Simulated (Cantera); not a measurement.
A Cantera script and what it prints.

```python
import numpy as np
import cantera as ct

gas_names = """
    C CF CF2 CF3 CF4 C2 C2F2 C2F4 C3 C4 C5 F F2
""".split()
cond_names = """
    C(gr)
""".split()


def load(file, names, dense=False):
    # The tables refer to 1 bar. Condensed volumes are neglected.
    table = {s.name: s for s in ct.Species.list_from_file(file)}
    out = []
    for n in names:
        d = dict(table[n].input_data)
        d["thermo"] = dict(d["thermo"], **{"reference-pressure": 1e5})
        if dense:
            d["equation-of-state"] = {"model": "constant-volume", "density": "1e6 g/cm^3"}
        out.append(ct.Species.from_dict(d))
    return out


gas = ct.Solution(thermo="ideal-gas", species=load("nasa_gas.yaml", gas_names))
cond = {s.name: ct.Solution(thermo="fixed-stoichiometry", species=[s], name=s.name)
        for s in load("nasa_condensed.yaml", cond_names, dense=True)}
atoms = {
    'C2F6': {'C': 2, 'F': 6},
}
top_T = {'C(gr)': 4500}  # K; cautious upper limits of use, not melting points


def equilibrate(T, P, feed):
    n = {}
    for name, mol in feed.items():
        for a, k in atoms[name].items():
            n[a] = n.get(a, 0.0) + k * mol
    gas.TPX = T, P, n
    mass = sum(n.values()) * gas.mean_molecular_weight
    gas.equilibrate("TP")
    valid = [c for c in cond.values() if c.min_temp <= T <= top_T.get(c.name, c.max_temp)]
    mix = ct.Mixture([(gas, mass / gas.mean_molecular_weight)] + [(c, 0.0) for c in valid])
    mix.T, mix.P = T, P
    mix.equilibrate("TP", solver="vcs", rtol=1e-11, max_steps=5000)
    return mix


results = []
feed = {'C2F6': 1}  # mol
T = 2000  # K
P = 100000  # Pa
mix = equilibrate(T, P, feed)
results.append((T, P, feed, dict(zip(mix.species_names, mix.species_moles))))
print(gas.report(threshold=0.0001))
for i in range(1, mix.n_phases):
    print(f"{mix.phase(i).name:16s} {mix.phase_moles(i):12.5e} mol")
```

Result:

```
       temperature   2000 K
          pressure   1e+05 Pa
           density   0.5259 kg/m^3
  mean mol. weight   87.452 kg/kmol
   phase of matter   gas

                          1 kg             1 kmol
                     ---------------   ---------------
          enthalpy       -8.6892e+06       -7.5989e+08  J
   internal energy       -8.8794e+06       -7.7651e+08  J
           entropy              4935        4.3157e+05  J/K
    Gibbs function       -1.8559e+07        -1.623e+09  J
 heat capacity c_p            1201.6        1.0508e+05  J/K
 heat capacity c_v            1106.6             96770  J/K

                      mass frac. Y      mole frac. X     chem. pot. / RT
                     ---------------   ---------------   ---------------
               CF2          0.006327          0.011064           -50.525
               CF3          0.002265         0.0028705           -74.404
               CF4           0.99115           0.98493           -98.284
                 F        0.00024449         0.0011254            -23.88
     [   +9 minor]         8.649e-06        1.1204e-05

C(gr)             4.90968e-01 mol
```

Equilibrium computed with Cantera from the NASA thermochemical tables; the gas is ideal and each condensed phase is pure. The feed counts by its element totals alone. Gases not in the tables: C2F6 and larger saturated fluorocarbons.
